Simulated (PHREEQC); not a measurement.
Part of a PHREEQC output (ion-association model, wateq4f.dat) (species under 1e-09 mol/kgw left out):

```
Initial solution 1.

-----------------------------Solution composition------------------------------

	Elements           Molality       Moles

	Al                7.000e-03   7.000e-03
	Cl                1.510e-01   1.510e-01
	Mn(2)             3.400e-05   3.400e-05
	S(6)              3.400e-05   3.400e-05

----------------------------Description of solution----------------------------

                                       pH  =   0.981      Charge balance
                                       pe  =   4.000
                        Activity of water  =   0.995
                 Ionic strength (mol/kgw)  =   1.720e-01
                       Mass of water (kg)  =   1.000e+00
                 Total alkalinity (eq/kg)  =  -1.300e-01
                       Temperature (°C)  =  25.00
                  Electrical balance (eq)  =   1.463e-14
 Percent error, 100*(Cat-|An|)/(Cat+|An|)  =   0.00
                               Iterations  =  13
                                  Total H  = 1.111424e+02
                                  Total O  = 5.550635e+01

----------------------------Distribution of species----------------------------

                                               Log       Log       Log    mole V
   Species          Molality    Activity  Molality  Activity     Gamma  cm³/mol

   H+              1.300e-01   1.044e-01    -0.886    -0.981    -0.095      0.00
   H2O             5.551e+01   9.951e-01     1.744    -0.002     0.000     18.07
Al            7.000e-03
   Al+3            6.993e-03   9.760e-04    -2.155    -3.011    -0.855     (0)
   AlSO4+          6.683e-06   4.942e-06    -5.175    -5.306    -0.131     (0)
   AlOH+2          2.838e-07   9.238e-08    -6.547    -7.034    -0.488     (0)
   AlHSO4+2        1.423e-07   4.576e-08    -6.847    -7.340    -0.493     (0)
Cl            1.510e-01
   Cl-             1.510e-01   1.092e-01    -0.821    -0.962    -0.141     (0)
   MnCl+           5.714e-06   4.277e-06    -5.243    -5.369    -0.126     (0)
   MnCl2           1.960e-07   2.039e-07    -6.708    -6.691     0.017     (0)
   MnCl3-          8.195e-09   6.134e-09    -8.086    -8.212    -0.126     (0)
Mn(2)         3.400e-05
   Mn+2            2.808e-05   9.612e-06    -4.552    -5.017    -0.466     (0)
   MnCl+           5.714e-06   4.277e-06    -5.243    -5.369    -0.126     (0)
   MnCl2           1.960e-07   2.039e-07    -6.708    -6.691     0.017     (0)
   MnCl3-          8.195e-09   6.134e-09    -8.086    -8.212    -0.126     (0)
   MnSO4           2.630e-09   2.737e-09    -8.580    -8.563     0.017     (0)
S(6)          3.400e-05
   HSO4-           2.199e-05   1.626e-05    -4.658    -4.789    -0.131     (0)
   AlSO4+          6.683e-06   4.942e-06    -5.175    -5.306    -0.131     (0)
   SO4-2           5.183e-06   1.601e-06    -5.285    -5.796    -0.510     (0)
   AlHSO4+2        1.423e-07   4.576e-08    -6.847    -7.340    -0.493     (0)
   MnSO4           2.630e-09   2.737e-09    -8.580    -8.563     0.017     (0)

------------------------------Saturation indices-------------------------------

  Phase               SI** log IAP   log K(298 K,   1 atm)

  Al(OH)3(a)      -10.87     -0.07   10.80  Al(OH)3
  Basaluminite    -30.75     -8.05   22.70  Al4(OH)10SO4
  Birnessite      -36.70      6.90   43.60  MnO2
  Boehmite         -8.66     -0.07    8.58  AlOOH
  Diaspore         -6.95     -0.07    6.88  AlOOH
  Gibbsite         -8.18     -0.07    8.11  Al(OH)3
  H2(g)            -9.96    -13.11   -3.15  H2
  H2O(g)           -1.51     -0.00    1.51  H2O
  Hausmannite     -60.24      0.79   61.03  Mn3O4
  Jurbanite        -4.60     -7.83   -3.23  AlOHSO4
  Manganite       -23.42      1.92   25.34  MnOOH
  MnCl2:4H2O       -9.66     -6.95    2.71  MnCl2:4H2O
  MnSO4           -13.48    -10.81    2.67  MnSO4
  Nsutite         -35.66      6.90   42.56  MnO2
  O2(g)           -63.27    -66.16   -2.89  O2
  Pyrochroite     -18.26     -3.06   15.20  Mn(OH)2
  Pyrolusite      -34.48      6.90   41.38  MnO2

**For a gas, SI = log10(fugacity). Fugacity = pressure * phi / 1 atm.
  For ideal gases, phi = 1.
```

What share of the S does its main species hold, and what mean charge does dissolved S carry?

HSO4- holds 65 % of the S; over all its species the charge per S is -0.75.

No solid was allowed to form. Rows of some solids may be left out of the saturation table. The pe isn't typed and stays at its default of 4, so the indices of metals, sulfur and redox gases mean little.
